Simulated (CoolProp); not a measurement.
The fluid at 298.15 K and 3.7 MPa (liquid) is heated at constant pressure to 317.4 K. The same conditions are run with several fluids, on thermodynamics alone (safety and materials aside).

The numbers come from the reference Helmholtz-energy equation of state of each fluid (CH2F2 (R32): Tillner-Roth 1997; R1234ze(Z): Akasaka 2019; R365MFC: Lemmon 2016; p-xylene: Zhou 2012; vinyl chloride: Thol 2022) in CoolProp.

```csv
fluid,heat (kJ/kg),final density (kg/m³)
CH2F2 (R32),38.5,882
R1234ze(Z),24.8,1190
R365MFC,…,1230
p-xylene,33.6,843
vinyl chloride,…,…
```

Q: Complete the blanks.

A: 
- R365MFC, heat (kJ/kg): 26.7
- vinyl chloride, heat (kJ/kg): 29.5
- vinyl chloride, final density (kg/m³): 870
